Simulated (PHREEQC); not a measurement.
PHREEQC input (ion-association model, wateq4f.dat):

```
SOLUTION 1
  temp 25
  units mol/kgw
  pH 7 charge
  F 0.75
  Na 0.12
  Si 0.0016
  Cl 0.05
  S(-2) 0.05
  C(4) 1 CO2(g) -1
END
```

Output (species under 1e-10 mol/kgw left out):

```
Initial solution 1.

-----------------------------Solution composition------------------------------

	Elements           Molality       Moles

	C(4)              3.306e-03   3.306e-03  Equilibrium with CO2(g)
	Cl                5.000e-02   5.000e-02
	F                 7.500e-01   7.500e-01
	Na                1.200e-01   1.200e-01
	S(-2)             5.000e-02   5.000e-02
	Si                1.600e-03   1.600e-03

----------------------------Description of solution----------------------------

                                       pH  =   2.175      Charge balance
                                       pe  =   4.000
                        Activity of water  =   0.987
                 Ionic strength (mol/kgw)  =   1.284e-01
                       Mass of water (kg)  =   1.000e+00
                 Total alkalinity (eq/kg)  =  -6.800e-01
                       Total CO2 (mol/kg)  =   3.306e-03
                       Temperature (°C)  =  25.00
                  Electrical balance (eq)  =  -3.033e-11
 Percent error, 100*(Cat-|An|)/(Cat+|An|)  =  -0.00
                               Iterations  =  19
                                  Total H  = 1.117860e+02
                                  Total O  = 5.551283e+01

----------------------------Distribution of species----------------------------

                                               Log       Log       Log    mole V
   Species          Molality    Activity  Molality  Activity     Gamma  cm³/mol

   H+              8.191e-03   6.677e-03    -2.087    -2.175    -0.089      0.00
   H2O             5.551e+01   9.872e-01     1.744    -0.006     0.000     18.07
C(4)          3.306e-03
   CO2             3.305e-03   3.405e-03    -2.481    -2.468     0.013     (0)
   HCO3-           2.896e-07   2.239e-07    -6.538    -6.650    -0.112     (0)
   NaHCO3          1.114e-08   1.147e-08    -7.953    -7.940     0.013     (0)
Cl            5.000e-02
   Cl-             5.000e-02   3.728e-02    -1.301    -1.429    -0.128     (0)
F             7.500e-01
   HF              2.613e-01   2.692e-01    -0.583    -0.570     0.013     (0)
   H2F2            1.833e-01   1.888e-01    -0.737    -0.724     0.013     (0)
   HF2-            3.741e-02   2.776e-02    -1.427    -1.557    -0.129     (0)
   F-              3.622e-02   2.688e-02    -1.441    -1.571    -0.129     (0)
   SiF6-2          1.600e-03   5.545e-04    -2.796    -3.256    -0.460     (0)
   NaF             1.368e-03   1.409e-03    -2.864    -2.851     0.013     (0)
Na            1.200e-01
   Na+             1.186e-01   9.111e-02    -0.926    -1.040    -0.115     (0)
   NaF             1.368e-03   1.409e-03    -2.864    -2.851     0.013     (0)
   NaHCO3          1.114e-08   1.147e-08    -7.953    -7.940     0.013     (0)
S(-2)         5.000e-02
   H2S             5.000e-02   5.150e-02    -1.301    -1.288     0.013     (0)
   HS-             1.188e-06   8.821e-07    -5.925    -6.054    -0.129     (0)
Si            1.600e-03
   SiF6-2          1.600e-03   5.545e-04    -2.796    -3.256    -0.460     (0)

------------------------------Saturation indices-------------------------------

  Phase               SI** log IAP   log K(298 K,   1 atm)

  Chalcedony      -11.77    -15.32   -3.55  SiO2
  CO2(g)           -1.00     -2.47   -1.47  CO2
  Cristobalite    -11.74    -15.32   -3.59  SiO2
  H2(g)           -12.35    -15.50   -3.15  H2
  H2O(g)           -1.52     -0.01    1.51  H2O
  H2S(g)           -0.29     -1.29   -1.00  H2S
  Halite           -4.05     -2.47    1.58  NaCl
  Nahcolite        -7.14     -7.69   -0.55  NaHCO3
  Natron          -15.63    -16.94   -1.31  Na2CO3:10H2O
  O2(g)           -58.50    -61.39   -2.89  O2
  Quartz          -11.34    -15.32   -3.98  SiO2
  Silicagel       -12.30    -15.32   -3.02  SiO2
  SiO2(a)         -12.61    -15.32   -2.71  SiO2
  Sulfur            6.23     -8.80  -15.03  S
  Thermonatrite   -17.01    -16.89    0.12  Na2CO3:H2O
  Trona           -23.79    -24.59   -0.80  NaHCO3:Na2CO3:2H2O

**For a gas, SI = log10(fugacity). Fugacity = pressure * phi / 1 atm.
  For ideal gases, phi = 1.
```

This is a speciation only: nothing precipitates in the calculation. wateq4f.dat counts part of the HF as a dimer, H2F2, which phreeqc.dat doesn't know; its constant is uncertain. SiF6-2 is the database's only silicon fluoride. The polysulfide entries of wateq4f.dat were taken out for this run. Rows of some solids may be left out of the saturation table. The pe isn't typed and stays at its default of 4, so the indices of metals, sulfur and redox gases mean little.
